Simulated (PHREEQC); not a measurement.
Ca(OH)2 is added in steps, without added water, to 1 kg of water holding 0.043 mol H2SO4 and 0.00033 mol Na2SiF6, at 20 °C. Oxygen is held at 0.21 atm. No CO2 enters from the air. Only these solids could form: Gypsum, Fluorite, Portlandite, SiO2(a), Mirabilite.

Base run: PHREEQC, ion-association model, wateq4f.dat. Each further column changes one thing. The table gives pH.

```json
[
 {"Ca(OH)2 added (mol)": "0", "base": "1.33", "Na2SiF6 replaced by (CH3)4NF at the same molality": "1.33", "Na2SiF6 left out": "1.32", "0.056 mol/kgw HBr added": "1.05", "no solid may form": "1.33"},
 {"Ca(OH)2 added (mol)": "0.00645", "base": "1.41", "Na2SiF6 replaced by (CH3)4NF at the same molality": "1.41", "Na2SiF6 left out": "1.41", "0.056 mol/kgw HBr added": "1.10", "no solid may form": "1.41"},
 {"Ca(OH)2 added (mol)": "0.01505", "base": "1.55", "Na2SiF6 replaced by (CH3)4NF at the same molality": "1.55", "Na2SiF6 left out": "1.55", "0.056 mol/kgw HBr added": "1.18", "no solid may form": "1.55"},
 {"Ca(OH)2 added (mol)": "0.0215", "base": "1.66", "Na2SiF6 replaced by (CH3)4NF at the same molality": "1.65", "Na2SiF6 left out": "1.65", "0.056 mol/kgw HBr added": "1.24", "no solid may form": "1.68"},
 {"Ca(OH)2 added (mol)": "0.02795", "base": "1.80", "Na2SiF6 replaced by (CH3)4NF at the same molality": "1.80", "Na2SiF6 left out": "1.80", "0.056 mol/kgw HBr added": "___", "no solid may form": "1.86"},
 {"Ca(OH)2 added (mol)": "0.03655", "base": "2.13", "Na2SiF6 replaced by (CH3)4NF at the same molality": "2.16", "Na2SiF6 left out": "2.14", "0.056 mol/kgw HBr added": "1.39", "no solid may form": "___"},
 {"Ca(OH)2 added (mol)": "0.043", "base": "3.14", "Na2SiF6 replaced by (CH3)4NF at the same molality": "7.15", "Na2SiF6 left out": "7.14", "0.056 mol/kgw HBr added": "1.47", "no solid may form": "3.48"},
 {"Ca(OH)2 added (mol)": "0.04945", "base": "12.07", "Na2SiF6 replaced by (CH3)4NF at the same molality": "12.13", "Na2SiF6 left out": "12.13", "0.056 mol/kgw HBr added": "1.57", "no solid may form": "12.00"},
 {"Ca(OH)2 added (mol)": "0.05805", "base": "12.45", "Na2SiF6 replaced by (CH3)4NF at the same molality": "12.47", "Na2SiF6 left out": "12.47", "0.056 mol/kgw HBr added": "1.77", "no solid may form": "12.39"},
 {"Ca(OH)2 added (mol)": "0.0645", "base": "12.60", "Na2SiF6 replaced by (CH3)4NF at the same molality": "12.61", "Na2SiF6 left out": "12.61", "0.056 mol/kgw HBr added": "2.04", "no solid may form": "___"},
 {"Ca(OH)2 added (mol)": "0.07095", "base": "12.62", "Na2SiF6 replaced by (CH3)4NF at the same molality": "12.62", "Na2SiF6 left out": "12.62", "0.056 mol/kgw HBr added": "3.04", "no solid may form": "12.65"},
 {"Ca(OH)2 added (mol)": "0.07955", "base": "12.62", "Na2SiF6 replaced by (CH3)4NF at the same molality": "12.62", "Na2SiF6 left out": "12.62", "0.056 mol/kgw HBr added": "___", "no solid may form": "12.76"},
 {"Ca(OH)2 added (mol)": "0.086", "base": "12.62", "Na2SiF6 replaced by (CH3)4NF at the same molality": "12.62", "Na2SiF6 left out": "12.62", "0.056 mol/kgw HBr added": "12.36", "no solid may form": "___"}
]
```

Task: Fill in the missing entries.

Result: 
- 0.02795, 0.056 mol/kgw HBr added: 1.30
- 0.03655, no solid may form: 2.26
- 0.0645, no solid may form: 12.54
- 0.07955, 0.056 mol/kgw HBr added: 12.11
- 0.086, no solid may form: 12.82

SiF6-2 is the database's only silicon fluoride. (CH3)4N+ isn't in the database: it is added as a free cation with an ion size of 4 Å.  In at least one series the solution becomes supersaturated in solids that the run did not let form, among them Gypsum, Fluorite, Portlandite. Solids allowed in the column 'Na2SiF6 replaced by (CH3)4NF at the same molality': Gypsum, Fluorite, Portlandite. Solids allowed in the column 'Na2SiF6 left out': Gypsum, Portlandite.
